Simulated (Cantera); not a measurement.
An adiabatic, constant-pressure homogeneous reactor starts with CH₄ : CO : O₂ : N₂ : CO₂ = 1 : 0.49 : 4.32 : 16.2 : 0.5 (molar parts), equivalence ratio 0.52, at 1775 K and 1.00 bar. Integrator tolerance rtol = 1e-08.

Detailed kinetics in Cantera: GRI-Mech 3.0 (53 species, 325 reactions).

Q: What does this change do: O2 4.32 to 2.3 parts?

A: 
```tsv
quantity	before	after
time of steepest temperature rise	0.126 ms	0.200 ms
temperature at 2.00 s	2577 K	2584 K
equilibrium temperature	2577 K	2584 K
x(CH₄) at 2.00 s	<1e-12 (gas-phase equilibrium <1e-12)	<1e-12 (gas-phase equilibrium <1e-12)
x(CO) at 2.00 s	0.0139 (gas-phase equilibrium 0.0139)	0.0307 (gas-phase equilibrium 0.0307)
x(O₂) at 2.00 s	0.0859 (gas-phase equilibrium 0.0859)	0.0147 (gas-phase equilibrium 0.0147)
x(OH) at 2.00 s	0.0130 (gas-phase equilibrium 0.0130)	0.00885 (gas-phase equilibrium 0.00885)
x(CH₂O) at 2.00 s	1.29e-11 (gas-phase equilibrium 1.29e-11)	7.60e-11 (gas-phase equilibrium 7.60e-11)
x(H₂O₂) at 2.00 s	1.91e-7 (gas-phase equilibrium 1.91e-7)	8.61e-8 (gas-phase equilibrium 8.61e-8)
x(CH₃) at 2.00 s	<1e-12 (gas-phase equilibrium <1e-12)	<1e-12 (gas-phase equilibrium <1e-12)
```

Q: What does this change do: initial temperature 1775 to 1450 K?

A: 
```json
[
 {"quantity": "time of steepest temperature rise", "before": "0.126 ms", "after": "1.50 ms"},
 {"quantity": "temperature at 2.00 s", "before": "2577 K", "after": "2396 K"},
 {"quantity": "equilibrium temperature", "before": "2577 K", "after": "2396 K"},
 {"quantity": "x(CH₄) at 2.00 s", "before": "<1e-12 (gas-phase equilibrium <1e-12)", "after": "<1e-12 (gas-phase equilibrium <1e-12)"},
 {"quantity": "x(CO) at 2.00 s", "before": "0.0139 (gas-phase equilibrium 0.0139)", "after": "0.00584 (gas-phase equilibrium 0.00584)"},
 {"quantity": "x(O₂) at 2.00 s", "before": "0.0859 (gas-phase equilibrium 0.0859)", "after": "0.0871 (gas-phase equilibrium 0.0871)"},
 {"quantity": "x(OH) at 2.00 s", "before": "0.0130 (gas-phase equilibrium 0.0130)", "after": "0.00759 (gas-phase equilibrium 0.00759)"},
 {"quantity": "x(CH₂O) at 2.00 s", "before": "1.29e-11 (gas-phase equilibrium 1.29e-11)", "after": "2.36e-12 (gas-phase equilibrium 2.36e-12)"},
 {"quantity": "x(H₂O₂) at 2.00 s", "before": "1.91e-7 (gas-phase equilibrium 1.91e-7)", "after": "1.39e-7 (gas-phase equilibrium 1.39e-7)"},
 {"quantity": "x(CH₃) at 2.00 s", "before": "<1e-12 (gas-phase equilibrium <1e-12)", "after": "<1e-12 (gas-phase equilibrium <1e-12)"}
]
```
